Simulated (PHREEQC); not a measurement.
Synthetic water in mmol/kgw, 25 °C, pH 6.82, pe 12.7: Na 11.8; K 0.0032; Ca 11.6; Mg 0.141; Cl 4.84; S(6) 9.34; Alkalinity (meq/kgw) 11.9; Ba 0.02; Ni 0.00559; Zn 0.25; Cd 0.0509.

Valence states are taken as typed.

Equilibrium calculation in PHREEQC: ion-association model, wateq4f.dat.

**Question.** The ionic strength comes out as 0.0447 mol/kgw. What activity coefficients do Ca+2, Cl-, K+, Na+, Zn+2 get?

**Answer.** Ca+2 0.49, Cl- 0.82, K+ 0.82, Na+ 0.83, Zn+2 0.50.

This is a speciation only: nothing precipitates in the calculation. The solution is supersaturated, for example in Barite, Otavite, so a real one may precipitate; this is no full list. Species that the database lacks are ignored. The database's nickel carbonate constants are estimates that later reviews lower a good deal. The database's zinc carbonate complexes are estimates, stronger than later reviews accept.
